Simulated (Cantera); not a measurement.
Input: 1 mol Ti(NMe₂)₄, 0.26 mol NH₃, 17 mol N₂, equilibrated at 1025 K and 1100 Pa.

Cantera equilibrium calculation (NASA polynomials, part measured and part estimated; ideal gas, pure solids and liquids). Candidate condensed phases: C, C₆H₆, C₇H₈, C₈H₁₈, Ti, TiC, TiN; 93 gas species. The feed counts by its element totals alone. TiN: taken at fixed stoichiometry. Kinetics and transport are ignored.

Base state: N₂ 0.601, H₂ 0.399, CH₄ 0.000129 (mole fractions); condensed: C(graphite) + TiN(s).

**Question.** What changes in the equilibrium state with this change: temperature from 1025 K to 1900 K?

**Answer.** 
```csv
species,before,after
N₂,0.601,0.603
H₂,0.399,0.387
H,2.62e-8,0.00471
HCN,3.76e-6,0.00471
C₂H₂ (acetylene),<1e-9,0.000148
HNC,6.63e-9,0.000221
CH₄,0.000129,9.27e-7
"C(graphite), mol",8.00,6.83
"TiN(s), mol",1.00,0
"TiC(s), mol",0,1.00
```
TiC: taken at fixed stoichiometry.

**Question.** What changes in the equilibrium state with this change: Ti(NMe₂)₄ replaced by TiCl₄?

**Answer.** 
```
species             before    after
----------------  --------  -------
N₂                   0.601    0.915
TiCl₄                    0   0.0431
HCl                      0   0.0383
H₂                   0.399  0.00179
TiCl₃                    0  0.00134
CH₄               0.000129        0
C(graphite), mol      8.00        0
TiN(s), mol           1.00    0.172
```
Further candidate phases: NH₄Cl, TiCl₂, TiCl₃, TiCl₄.
